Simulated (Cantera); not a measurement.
Feed: 1 mol TiN, 0.24 mol N₂, held at 1575 °C and 750 Torr.

Method: chemical equilibrium by Gibbs-energy minimisation in Cantera with the NASA 1993 tables (ideal gas, pure condensed phases). Candidate condensed phases: Ti, TiN; 3 gas species. TiN: taken at fixed stoichiometry. Kinetics and transport are ignored.

Base state: N₂ 1.00 (mole fractions); condensed: TiN(s).

**Question.** What changes in the equilibrium state with this change: TiN replaced by ZrN?

**Answer.** 
| species | before | after |
|---|---|---|
| N₂ | 1.00 | 1.00 |
| TiN(s), mol | 1.00 | 0 |
| ZrN(s), mol | 0 | 1.00 |
ZrN: taken at fixed stoichiometry. Further candidate phases: Zr, ZrN.
